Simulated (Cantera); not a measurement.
Cantera with NASA thermochemical tables; ideal gases at 1 bar, condensed phases pure. Values are per mole of reaction as written; species without (g) are pure solids or liquids, kept so even where they would boil at 1 bar.

Question: Between 300 and 748 K, where is each reaction favourable under standard conditions?
- 2 SrO + 2 F2(g) → O2(g) + 2 SrF2

Answer: 
- 2 SrO + 2 F2(g) → O2(g) + 2 SrF2: ΔG° is -1207 kJ at 300 K and -1145 kJ at 748 K; it stays negative (K > 1). ΔH° is -1244 kJ and ΔS° -133 J/K at 748 K.
